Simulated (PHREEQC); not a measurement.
PHREEQC input (ion-association model, wateq4f.dat):

```
SOLUTION_SPECIES
  PO4-3 + 3H+ = H3PO4  # constants of phreeqc.dat
    -log_k 21.721
    -delta_h -10.1 kJ
SOLUTION 1
  temp 25
  units mol/kgw
  pH 7 charge
  P 0.0069
  K 0.0069
  F 0.22
END
```

Output (species under 1e-12 mol/kgw left out):

```
Initial solution 1.

-----------------------------Solution composition------------------------------

	Elements           Molality       Moles

	F                 2.200e-01   2.200e-01
	K                 6.900e-03   6.900e-03
	P                 6.900e-03   6.900e-03

----------------------------Description of solution----------------------------

                                       pH  =   2.021      Charge balance
                                       pe  =   4.000
                        Activity of water  =   0.997
                 Ionic strength (mol/kgw)  =   1.757e-02
                       Mass of water (kg)  =   1.000e+00
                 Total alkalinity (eq/kg)  =  -2.200e-01
                       Temperature (°C)  =  25.00
                  Electrical balance (eq)  =   2.461e-14
 Percent error, 100*(Cat-|An|)/(Cat+|An|)  =   0.00
                               Iterations  =  10
                                  Total H  = 1.112462e+02
                                  Total O  = 5.553382e+01

----------------------------Distribution of species----------------------------

                                               Log       Log       Log    mole V
   Species          Molality    Activity  Molality  Activity     Gamma  cm³/mol

   H+              1.067e-02   9.538e-03    -1.972    -2.021    -0.049      0.00
   OH-             1.197e-12   1.046e-12   -11.922   -11.980    -0.059     (0)
   H2O             5.551e+01   9.966e-01     1.744    -0.001     0.000     18.07
F             2.200e-01
   HF              1.224e-01   1.229e-01    -0.912    -0.910     0.002     (0)
   H2F2            3.922e-02   3.938e-02    -1.406    -1.405     0.002     (0)
   F-              9.837e-03   8.594e-03    -2.007    -2.066    -0.059     (0)
   HF2-            4.640e-03   4.054e-03    -2.333    -2.392    -0.059     (0)
K             6.900e-03
   K+              6.900e-03   6.032e-03    -2.161    -2.220    -0.058     (0)
   KHPO4-          2.366e-10   2.086e-10    -9.626    -9.681    -0.055     (0)
P             6.900e-03
   H3PO4           3.810e-03   3.825e-03    -2.419    -2.417     0.002     (0)
   H2PO4-          3.090e-03   2.724e-03    -2.510    -2.565    -0.055     (0)
   HPO4-2          2.957e-08   1.773e-08    -7.529    -7.751    -0.222     (0)
   KHPO4-          2.366e-10   2.086e-10    -9.626    -9.681    -0.055     (0)

------------------------------Saturation indices-------------------------------

  Phase               SI** log IAP   log K(298 K,   1 atm)

  H2(g)           -12.04    -15.19   -3.15  H2
  H2O(g)           -1.51     -0.00    1.51  H2O
  O2(g)           -59.11    -62.00   -2.89  O2

**For a gas, SI = log10(fugacity). Fugacity = pressure * phi / 1 atm.
  For ideal gases, phi = 1.
```

Precipitation was switched off in this run. wateq4f.dat counts part of the HF as a dimer, H2F2, which phreeqc.dat doesn't know; its constant is uncertain. H3PO4, which wateq4f.dat lacks, is added to it with the constant of phreeqc.dat. Rows of some solids may be left out of the saturation table. The pe isn't typed and stays at its default of 4, so the indices of metals, sulfur and redox gases mean little.
